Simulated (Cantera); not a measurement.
Standard-state values (1 bar) from the NASA 1993 polynomials, evaluated with Cantera. Values are per mole of reaction as written; species without (g) are pure solids or liquids, kept so even where they would boil at 1 bar.

4 O(g) + SF₆(g) + 2 K → 6 F(g) + K₂SO₄

```tsv
T (K)	ΔH° (kJ)	ΔS° (J/K)	ΔG° (kJ)	log10 K
398	?	?	?	?
548	-737.6	60.4	-770.7	73.46
698	-734.0	66.2	-780.2	58.39
848	?	?	?	?
998	?	?	?	?
1148	-711.0	92.3	-816.9	37.17
1298	-705.2	97.0	-831.1	33.45
```

Q: Some entries are withheld; supply them.

A: 
- 398, ΔH° (kJ): -740.4
- 398, ΔS° (J/K): 54.6
- 398, ΔG° (kJ): -762.1
- 398, log10 K: 100.02
- 848, ΔH° (kJ): -728.3
- 848, ΔS° (J/K): 73.5
- 848, ΔG° (kJ): -790.7
- 848, log10 K: 48.70
- 998, ΔH° (kJ): -715.9
- 998, ΔS° (J/K): 87.7
- 998, ΔG° (kJ): -803.4
- 998, log10 K: 42.05
